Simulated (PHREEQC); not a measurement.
0.3 g of hydrous ferric oxide (600 m²/g; 0.2 weak and 0.005 strong sites per Fe, Dzombak-Morel constants, diffuse double layer) in 1 kg of water with 0.3 mol/kgw of an inert sodium salt and 7.9e-07 mol/kgw CdCl2, at 25 °C; the pH is set by adding NaOH or the inert anion's acid. O2 is buffered at 0.21 atm. No CO2 enters from the air. Nothing may precipitate in this run.

Base run: PHREEQC, ion-association model, wateq4f.dat. Each further column changes one thing. The table gives surface charge σ (C/m²).

| pH | base | background salt from 0.3 to 0.03 mol/kgw | oxide from 0.3 to 1.5 g/kgw |
|---|---|---|---|
| 4 | 0.349 | ? | 0.349 |
| 5 | 0.269 | 0.157 | 0.269 |
| 6 | 0.154 | ? | 0.154 |
| 6.5 | 0.106 | 0.047 | 0.106 |
| 7.5 | 0.034 | ? | 0.034 |
| 8.5 | -0.021 | ? | -0.021 |
| 9.5 | -0.087 | ? | -0.087 |
| 10 | -0.131 | -0.062 | -0.132 |
| 11 | -0.243 | ? | -0.244 |
| 12 | -0.338 | ? | -0.339 |

Q: What belongs in the gaps?

A: 
- 4, background salt from 0.3 to 0.03 mol/kgw: 0.271
- 6, background salt from 0.3 to 0.03 mol/kgw: 0.075
- 7.5, background salt from 0.3 to 0.03 mol/kgw: 0.014
- 8.5, background salt from 0.3 to 0.03 mol/kgw: -0.008
- 9.5, background salt from 0.3 to 0.03 mol/kgw: -0.038
- 11, background salt from 0.3 to 0.03 mol/kgw: -0.137
- 12, background salt from 0.3 to 0.03 mol/kgw: -0.262
